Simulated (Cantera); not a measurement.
Cantera run:

```python
import numpy as np
import cantera as ct

gas_names = """
    TiOCL2 TiCL3 O TiCL4 O2 O3
""".split()
cond_names = """
    TiO(a) TiO(b) TiO(L) TiO2(ru) TiO2(L) Ti4O7(s) Ti4O7(L) Ti2O3(a) Ti2O3(b) Ti2O3(L) Ti3O5(a) Ti3O5(b)
    Ti3O5(L)
""".split()


# ... load() reads the species with a 1 bar reference pressure and builds the phases ...
species = {s.name: s for s in load("nasa_gas.yaml", gas_names) + load("nasa_condensed.yaml", cond_names)}
# Each term lists the table entries of one substance; the one whose range holds T is used.
reactions = {
    'TiO + 3 TiOCl2(g) = 2 TiCl3(g) + 2 TiO2':
        [(-1, ['TiO(a)', 'TiO(b)', 'TiO(L)']), (-3, ['TiOCL2']), (2, ['TiCL3']), (2, ['TiO2(ru)', 'TiO2(L)'])],
    'Ti4O7 = 2 Ti2O3 + O(g)':
        [(-1, ['Ti4O7(s)', 'Ti4O7(L)']), (2, ['Ti2O3(a)', 'Ti2O3(b)', 'Ti2O3(L)']), (1, ['O'])],
    '12 TiOCl2(g) = 6 TiCl4(g) + 2 Ti3O5 + O2(g)':
        [(-12, ['TiOCL2']), (6, ['TiCL4']), (2, ['Ti3O5(a)', 'Ti3O5(b)', 'Ti3O5(L)']), (1, ['O2'])],
    '6 TiCl4(g) + Ti2O3 = O3(g) + 8 TiCl3(g)':
        [(-6, ['TiCL4']), (-1, ['Ti2O3(a)', 'Ti2O3(b)', 'Ti2O3(L)']), (1, ['O3']), (8, ['TiCL3'])],
}


def pick(names, T):
    return next(species[n] for n in names if species[n].thermo.min_temp <= T <= species[n].thermo.max_temp)


results = []
for label, terms in reactions.items():
    print(label)
    print("     T/K   dH/kJ  dS/(J/K)   dG/kJ   log10 K")
    for T in [623, 673, 723, 773, 823, 873, 923, 973, 1023, 1073]:
        used = [(nu, pick(names, T)) for nu, names in terms]
        dH = sum(nu * s.thermo.h(T) for nu, s in used) / 1e6
        dS = sum(nu * s.thermo.s(T) for nu, s in used) / 1e3
        dG = dH - T * dS / 1e3
        logK = -dG * 1e6 / (ct.gas_constant * T * np.log(10))
        results.append((label, T, dH, dS, dG, logK, [s.name for _, s in used]))
        print(f"{T:8g} {dH:8.1f} {dS:8.1f} {dG:8.1f} {logK:8.2f}")
```

Result:

```
TiO + 3 TiOCl2(g) = 2 TiCl3(g) + 2 TiO2
     T/K   dH/kJ  dS/(J/K)   dG/kJ   log10 K
     623   -784.8   -255.1   -625.9    52.47
     673   -783.9   -253.7   -613.1    47.59
     723   -782.9   -252.4   -600.5    43.38
     773   -782.0   -251.2   -587.9    39.73
     823   -781.2   -250.0   -575.4    36.52
     873   -780.3   -249.0   -562.9    33.68
     923   -779.4   -248.0   -550.5    31.15
     973   -778.6   -247.1   -538.1    28.89
    1023   -777.8   -246.3   -525.8    26.84
    1073   -777.0   -245.6   -513.5    25.00
Ti4O7 = 2 Ti2O3 + O(g)
     T/K   dH/kJ  dS/(J/K)   dG/kJ   log10 K
     623    620.9    135.8    536.2   -44.96
     673    622.0    137.5    529.4   -41.09
     723    623.1    139.1    522.5   -37.75
     773    624.1    140.6    515.5   -34.83
     823    625.2    141.9    508.4   -32.27
     873    626.2    143.1    501.3   -29.99
     923    627.2    144.2    494.1   -27.96
     973    628.2    145.2    486.9   -26.14
    1023    629.1    146.1    479.6   -24.49
    1073    630.0    147.0    472.3   -22.99
12 TiOCl2(g) = 6 TiCl4(g) + 2 Ti3O5 + O2(g)
     T/K   dH/kJ  dS/(J/K)   dG/kJ   log10 K
     623  -2897.8  -1140.9  -2187.0   183.36
     673  -2893.4  -1134.2  -2130.1   165.32
     723  -2888.9  -1127.7  -2073.6   149.81
     773  -2884.2  -1121.4  -2017.3   136.32
     823  -2879.3  -1115.3  -1961.4   124.49
     873  -2874.3  -1109.3  -1905.8   114.03
     923  -2869.0  -1103.5  -1850.5   104.72
     973  -2863.5  -1097.7  -1795.5    96.39
    1023  -2857.8  -1092.0  -1740.7    88.88
    1073  -2851.9  -1086.4  -1686.3    82.09
6 TiCl4(g) + Ti2O3 = O3(g) + 8 TiCl3(g)
     T/K   dH/kJ  dS/(J/K)   dG/kJ   log10 K
     623   1910.4    529.4   1580.6  -132.52
     673   1908.1    525.8   1554.2  -120.63
     723   1905.8    522.5   1528.0  -110.39
     773   1903.5    519.4   1502.0  -101.49
     823   1901.2    516.5   1476.1   -93.68
     873   1898.8    513.7   1450.3   -86.78
     923   1896.4    511.1   1424.7   -80.63
     973   1894.0    508.5   1399.2   -75.11
    1023   1891.6    506.1   1373.9   -70.15
    1073   1889.1    503.7   1348.6   -65.65
```

Source: NASA polynomial tables (part measured, part estimated), evaluated in Cantera. TiO: taken at fixed stoichiometry. Condensed species are held in their standard states even where they would react or evaporate.
